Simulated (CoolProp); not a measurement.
The fluid at 233.65 K and 0.46 MPa (liquid) is heated at constant pressure to 367.4 K. The same conditions are run with several fluids, on thermodynamics alone (safety and materials aside).

Computed with CoolProp (reference Helmholtz-energy equation of state of each fluid (propylene: Lemmon 2013; R410A: Lemmon 2003; fluoroethane (R161): Wu 2012; hexamethyldisiloxane (MM): Thol 2016; R1234ze(E): Thol 2016)). Blends and air are pseudo-pure fits.

**Question.** Rank propylene, R410A, fluoroethane (R161), hexamethyldisiloxane (MM), R1234ze(E) by heat (kJ/kg), highest first.

**Answer.** propylene (635), fluoroethane (R161) (590), R410A (374), R1234ze(E) (320), hexamethyldisiloxane (MM) (256)

| fluid | final phase | final density (kg/m³) |
|---|---|---|
| propylene | gas | 6.56 |
| R410A | gas | 11.2 |
| fluoroethane (R161) | gas | 7.50 |
| hexamethyldisiloxane (MM) | liquid | 684 |
| R1234ze(E) | gas | 18.1 |
